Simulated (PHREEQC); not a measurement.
Make-up at 25 °C: 0.003 mol NaHCO3, 0.00049 mol Na2HPO4 and 0.0016 mol NaCl per kg of water. Closed to the air; pH follows from the charge balance.

Computed with PHREEQC (ion-association model, phreeqc.dat).

No solid was allowed to form.

### Question
What pH does the model give?

### Answer
pH 8.39.

### Question
In which forms is C present?

### Answer
HCO3- 97 %, CO3-2 1.4 %, CO2 0.8 % of the C.
